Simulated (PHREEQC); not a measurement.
Part of a PHREEQC output (ion-association model, wateq4f.dat) (species under 1e-09 mol/kgw left out):

```
Initial solution 1.

-----------------------------Solution composition------------------------------

	Elements           Molality       Moles

	Cl                1.483e-01   1.483e-01
	Cu(2)             7.400e-02   7.400e-02
	Na                3.300e-04   3.300e-04

----------------------------Description of solution----------------------------

                                       pH  =   3.775      Charge balance
                                       pe  =   4.000
                        Activity of water  =   0.997
                 Ionic strength (mol/kgw)  =   1.394e-01
                       Mass of water (kg)  =   1.000e+00
                 Total alkalinity (eq/kg)  =  -1.428e-15
                       Temperature (°C)  =  88.00
                  Electrical balance (eq)  =  -2.277e-15
 Percent error, 100*(Cat-|An|)/(Cat+|An|)  =  -0.00
                               Iterations  =   8
                                  Total H  = 1.110129e+02
                                  Total O  = 5.550643e+01

----------------------------Distribution of species----------------------------

                                               Log       Log       Log    mole V
   Species          Molality    Activity  Molality  Activity     Gamma  cm³/mol

   H+              2.123e-04   1.681e-04    -3.673    -3.775    -0.102      0.00
   OH-             2.874e-09   2.032e-09    -8.542    -8.692    -0.151     (0)
   H2O             5.551e+01   9.969e-01     1.744    -0.001     0.000     18.64
Cl            1.483e-01
   Cl-             1.060e-01   7.529e-02    -0.975    -1.123    -0.148     (0)
   CuCl+           3.855e-02   2.766e-02    -1.414    -1.558    -0.144     (0)
   CuCl2           1.900e-03   1.962e-03    -2.721    -2.707     0.014     (0)
   CuCl3-          1.836e-06   1.317e-06    -5.736    -5.880    -0.144     (0)
   CuCl4-2         5.643e-09   1.657e-09    -8.249    -8.781    -0.532     (0)
Cu(2)         7.400e-02
   CuCl+           3.855e-02   2.766e-02    -1.414    -1.558    -0.144     (0)
   Cu+2            3.333e-02   1.069e-02    -1.477    -1.971    -0.494     (0)
   CuCl2           1.900e-03   1.962e-03    -2.721    -2.707     0.014     (0)
   Cu2(OH)2+2      1.057e-04   3.078e-05    -3.976    -4.512    -0.536     (0)
   CuCl3-          1.836e-06   1.317e-06    -5.736    -5.880    -0.144     (0)
   CuOH+           8.841e-07   6.343e-07    -6.053    -6.198    -0.144     (0)
   Cu(OH)2         7.613e-09   7.861e-09    -8.118    -8.104     0.014     (0)
   CuCl4-2         5.643e-09   1.657e-09    -8.249    -8.781    -0.532     (0)
Na            3.300e-04
   Na+             3.300e-04   2.425e-04    -3.481    -3.615    -0.134     (0)

------------------------------Saturation indices-------------------------------

  Phase               SI** log IAP   log K(361 K,   1 atm)

  Atacamite         1.30      6.25    4.95  Cu2(OH)3Cl
  Cu(OH)2          -1.11      5.58    6.69  Cu(OH)2
  H2(g)           -15.55    -18.92   -3.37  H2
  H2O(g)           -0.17     -0.00    0.16  H2O
  Halite           -6.44     -4.74    1.70  NaCl
  Melanothallite   -6.37     -4.22    2.15  CuCl2
  O2(g)           -34.64    -37.75   -3.11  O2
  Tenorite         -0.09      5.58    5.67  CuO

**For a gas, SI = log10(fugacity). Fugacity = pressure * phi / 1 atm.
  For ideal gases, phi = 1.
```

Q: What share of the Cl does its main species hold, and what mean charge does dissolved Cl carry?

A: Cl- holds 71 % of the Cl; over all its species the charge per Cl is -0.45.

No solid was allowed to form. Saturation is exceeded, for instance for Atacamite; the values hold only as long as no solid forms. Constants without temperature data keep their 25 °C values here. Rows of some solids may be left out of the saturation table. The pe isn't typed and stays at its default of 4, so the indices of metals, sulfur and redox gases mean little. Solids whose constants lack an enthalpy keep their 25 °C log K in the table.
